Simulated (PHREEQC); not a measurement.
NaF is added in steps, without added water, to 1 kg of water holding 0.023 mol NH4HF2, 0.00047 mol H2SiF6 and 0.023 mol HCl, at 25 °C. Oxygen alone is held at its pressure in air (log pO2 = -0.68). The system is closed to CO2. The run lets Chalcedony, Halite precipitate or redissolve, and no other solid.

Base run: PHREEQC, ion-association model, wateq4f.dat. Each further column changes one thing. The table gives pH.

```json
[
 {"NaF added (mol)": "0", "base": "2.25", "temperature from 25 to 70 °C": "2.38", "0.0034 mol/kgw HF added": "2.24", "H2SiF6 left out": "2.29", "no solid may form": "2.25"},
 {"NaF added (mol)": "0.015", "base": "2.69", "temperature from 25 to 70 °C": "2.95", "0.0034 mol/kgw HF added": "2.66", "H2SiF6 left out": "2.72", "no solid may form": "2.69"},
 {"NaF added (mol)": "0.03", "base": "2.95", "temperature from 25 to 70 °C": "3.24", "0.0034 mol/kgw HF added": "2.92", "H2SiF6 left out": "2.97", "no solid may form": "2.95"},
 {"NaF added (mol)": "0.045", "base": "3.12", "temperature from 25 to 70 °C": "3.42", "0.0034 mol/kgw HF added": "3.09", "H2SiF6 left out": "3.14", "no solid may form": "3.12"},
 {"NaF added (mol)": "0.06", "base": "3.25", "temperature from 25 to 70 °C": "3.56", "0.0034 mol/kgw HF added": "3.22", "H2SiF6 left out": "3.26", "no solid may form": "3.25"},
 {"NaF added (mol)": "0.075", "base": "3.35", "temperature from 25 to 70 °C": "3.67", "0.0034 mol/kgw HF added": "3.32", "H2SiF6 left out": "3.36", "no solid may form": "3.35"},
 {"NaF added (mol)": "0.09", "base": "3.43", "temperature from 25 to 70 °C": "3.76", "0.0034 mol/kgw HF added": "3.40", "H2SiF6 left out": "3.45", "no solid may form": "3.43"},
 {"NaF added (mol)": "0.105", "base": "3.51", "temperature from 25 to 70 °C": "3.84", "0.0034 mol/kgw HF added": "3.48", "H2SiF6 left out": "3.52", "no solid may form": "3.51"},
 {"NaF added (mol)": "0.12", "base": "3.57", "temperature from 25 to 70 °C": "3.91", "0.0034 mol/kgw HF added": "3.54", "H2SiF6 left out": "3.58", "no solid may form": "3.57"},
 {"NaF added (mol)": "0.135", "base": "3.63", "temperature from 25 to 70 °C": "3.97", "0.0034 mol/kgw HF added": "3.60", "H2SiF6 left out": "3.64", "no solid may form": "3.63"},
 {"NaF added (mol)": "0.15", "base": "3.68", "temperature from 25 to 70 °C": "4.02", "0.0034 mol/kgw HF added": "3.65", "H2SiF6 left out": "3.69", "no solid may form": "3.68"}
]
```

wateq4f.dat counts part of the HF as a dimer, H2F2, which phreeqc.dat doesn't know; its constant is uncertain. SiF6-2 is the database's only silicon fluoride. At this temperature some constants are extrapolated from 25 °C, and those without enthalpy data are left unchanged. Solids allowed in the column 'H2SiF6 left out': Halite.
